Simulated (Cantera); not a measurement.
A Cantera script and what it prints.

```python
import numpy as np
import cantera as ct

gas_names = [...]  # 123 gases of nasa_gas.yaml made of C, H, O, Si
cond_names = """
    C(gr) C6H6(L) C7H8(L) C8H18(L),n-octa H2O(s) H2O(L) Si(cr) Si(L) SiC(b) SiO2(Lqz) SiO2(hqz) SiO2(L)
""".split()


# ... load() reads the species with a 1 bar reference pressure and builds the phases ...
atoms = {
    'SiO2': {'Si': 1, 'O': 2},
    'CH4': {'C': 1, 'H': 4},
    'H2': {'H': 2},
}
top_T = {'C(gr)': 4500, 'SiC(b)': 3050}  # K; cautious upper limits of use, not melting points


# ... equilibrate(T, P, feed) seeds the gas with the atoms and calls Mixture.equilibrate('TP', solver="vcs", rtol=1e-11, max_steps=5000) ...
results = []
feed = {'SiO2': 1, 'CH4': 0.5, 'H2': 2.8}  # mol
for P in [10, 32, 100, 320, 1000, 3200, 10000, 32000, 100000, 320000, 1000000]:
    for T in [1423, 1498, 1573, 1648, 1723, 1798, 1873, 1948, 2023, 2098, 2173, 2248, 2323]:
        mix = equilibrate(T, P, feed)
        results.append((T, P, feed, dict(zip(mix.species_names, mix.species_moles))))

for T, P, feed, n in results:
    print(f"{T:7g} {P:10.4g}  " + (" + ".join(c for c in cond_names if n.get(c, 0) > 1e-12) or "gas only"))
```

Result:

```
   1423         10  SiO2(hqz)
   1498         10  SiO2(hqz)
   1573         10  SiO2(hqz)
   1648         10  SiO2(hqz)
   1723         10  SiO2(L)
   1798         10  SiO2(L)
   1873         10  gas only
   1948         10  gas only
   2023         10  gas only
   2098         10  gas only
   2173         10  gas only
   2248         10  gas only
   2323         10  gas only
   1423         32  SiO2(hqz)
   1498         32  SiO2(hqz)
   1573         32  SiO2(hqz)
   1648         32  SiO2(hqz)
   1723         32  SiO2(L)
   1798         32  SiO2(L)
   1873         32  SiO2(L)
   1948         32  gas only
   2023         32  gas only
   2098         32  gas only
   2173         32  gas only
   2248         32  gas only
   2323         32  gas only
   1423        100  SiC(b) + SiO2(hqz)
   1498        100  SiO2(hqz)
   1573        100  SiO2(hqz)
   1648        100  SiO2(hqz)
   1723        100  SiO2(L)
   1798        100  SiO2(L)
   1873        100  SiO2(L)
   1948        100  gas only
   2023        100  gas only
   2098        100  gas only
   2173        100  gas only
   2248        100  gas only
   2323        100  gas only
   1423        320  SiC(b) + SiO2(hqz)
   1498        320  SiC(b) + SiO2(hqz)
   1573        320  SiO2(hqz)
   1648        320  SiO2(hqz)
   1723        320  SiO2(L)
   1798        320  SiO2(L)
   1873        320  SiO2(L)
   1948        320  SiO2(L)
   2023        320  gas only
   2098        320  gas only
   2173        320  gas only
   2248        320  gas only
   2323        320  gas only
   1423       1000  SiC(b) + SiO2(hqz)
   1498       1000  SiC(b) + SiO2(hqz)
   1573       1000  SiC(b) + SiO2(hqz)
   1648       1000  SiO2(hqz)
   1723       1000  SiO2(L)
   1798       1000  SiO2(L)
   1873       1000  SiO2(L)
   1948       1000  SiO2(L)
   2023       1000  SiO2(L)
   2098       1000  gas only
   2173       1000  gas only
   2248       1000  gas only
   2323       1000  gas only
   1423       3200  SiC(b) + SiO2(hqz)
   1498       3200  SiC(b) + SiO2(hqz)
   1573       3200  SiC(b) + SiO2(hqz)
   1648       3200  SiC(b) + SiO2(hqz)
   1723       3200  SiO2(L)
   1798       3200  SiO2(L)
   1873       3200  SiO2(L)
   1948       3200  SiO2(L)
   2023       3200  SiO2(L)
   2098       3200  SiO2(L)
   2173       3200  SiO2(L)
   2248       3200  gas only
   2323       3200  gas only
   1423      1e+04  C(gr) + SiC(b) + SiO2(hqz)
   1498      1e+04  SiC(b) + SiO2(hqz)
   1573      1e+04  SiC(b) + SiO2(hqz)
   1648      1e+04  SiC(b) + SiO2(hqz)
   1723      1e+04  SiC(b) + SiO2(L)
   1798      1e+04  SiO2(L)
   1873      1e+04  SiO2(L)
   1948      1e+04  SiO2(L)
   2023      1e+04  SiO2(L)
   2098      1e+04  SiO2(L)
   2173      1e+04  SiO2(L)
   2248      1e+04  SiO2(L)
   2323      1e+04  gas only
   1423    3.2e+04  C(gr) + SiC(b) + SiO2(hqz)
   1498    3.2e+04  C(gr) + SiC(b) + SiO2(hqz)
   1573    3.2e+04  SiC(b) + SiO2(hqz)
   1648    3.2e+04  SiC(b) + SiO2(hqz)
   1723    3.2e+04  SiC(b) + SiO2(L)
   1798    3.2e+04  SiC(b) + SiO2(L)
   1873    3.2e+04  SiO2(L)
   1948    3.2e+04  SiO2(L)
   2023    3.2e+04  SiO2(L)
   2098    3.2e+04  SiO2(L)
   2173    3.2e+04  SiO2(L)
   2248    3.2e+04  SiO2(L)
   2323    3.2e+04  SiO2(L)
   1423      1e+05  C(gr) + SiC(b) + SiO2(hqz)
   1498      1e+05  C(gr) + SiC(b) + SiO2(hqz)
   1573      1e+05  C(gr) + SiC(b) + SiO2(hqz)
   1648      1e+05  SiC(b) + SiO2(hqz)
   1723      1e+05  SiC(b) + SiO2(L)
   1798      1e+05  SiC(b) + SiO2(L)
   1873      1e+05  SiC(b) + SiO2(L)
   1948      1e+05  SiO2(L)
   2023      1e+05  SiO2(L)
   2098      1e+05  SiO2(L)
   2173      1e+05  SiO2(L)
   2248      1e+05  SiO2(L)
   2323      1e+05  SiO2(L)
   1423    3.2e+05  C(gr) + SiC(b) + SiO2(hqz)
   1498    3.2e+05  C(gr) + SiC(b) + SiO2(hqz)
   1573    3.2e+05  C(gr) + SiC(b) + SiO2(hqz)
   1648    3.2e+05  C(gr) + SiC(b) + SiO2(hqz)
   1723    3.2e+05  SiC(b) + SiO2(L)
   1798    3.2e+05  SiC(b) + SiO2(L)
   1873    3.2e+05  SiC(b) + SiO2(L)
   1948    3.2e+05  SiC(b) + SiO2(L)
   2023    3.2e+05  SiC(b) + SiO2(L)
   2098    3.2e+05  SiO2(L)
   2173    3.2e+05  SiO2(L)
   2248    3.2e+05  SiO2(L)
   2323    3.2e+05  SiO2(L)
   1423      1e+06  C(gr) + SiC(b) + SiO2(hqz)
   1498      1e+06  C(gr) + SiC(b) + SiO2(hqz)
   1573      1e+06  C(gr) + SiC(b) + SiO2(hqz)
   1648      1e+06  C(gr) + SiC(b) + SiO2(hqz)
   1723      1e+06  C(gr) + SiC(b) + SiO2(L)
   1798      1e+06  SiC(b) + SiO2(L)
   1873      1e+06  SiC(b) + SiO2(L)
   1948      1e+06  SiC(b) + SiO2(L)
   2023      1e+06  SiC(b) + SiO2(L)
   2098      1e+06  SiC(b) + SiO2(L)
   2173      1e+06  SiO2(L)
   2248      1e+06  SiO2(L)
   2323      1e+06  SiO2(L)
```

Cantera equilibrium calculation (NASA polynomials, part measured and part estimated; ideal gas, pure solids and liquids). Mutual solubility and eutectic melting of coexisting phases are not modelled. The tables hold silica as quartz up to 1696 K and as liquid above; real silica turns to tridymite and cristobalite and melts near 1996 K.
